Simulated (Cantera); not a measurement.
Input: 1 mol Al, 0.19 mol NH3, 2 mol N2, a varied amount of CO2, equilibrated at 10000 Pa.

These are equilibrium values from Cantera (NASA tables, ideal gas, pure condensed phases), not measurements of a reactor. Candidate condensed phases: Al, AlN, Al2O3, C, C6H6, C7H8, C8H18, H2O; 148 gas species. Mutual solubility and eutectic melting of coexisting phases are not modelled. Condensed phases not in the tables: aluminium oxynitride. Kinetics and transport are ignored.

Q: What condenses at these points (T in K, n(CO2) in mol): (1098, 4.5); (1798, 2.3); (798, 4.5); (1298, 8.9); (698, 0.15); (1798, 0.074)?

A: 
| T (K) | n(CO2) in mol | condensed phases | Al condensed (%) |
|---|---|---|---|
| 1098 | 4.5 | Al2O3 | 100.0 |
| 1798 | 2.3 | Al2O3 | 100.0 |
| 798 | 4.5 | Al2O3 + C | 100.0 |
| 1298 | 8.9 | Al2O3 | 100.0 |
| 698 | 0.15 | AlN + Al2O3 + C | 100.0 |
| 1798 | 0.074 | AlN + Al2O3 | 100.0 |
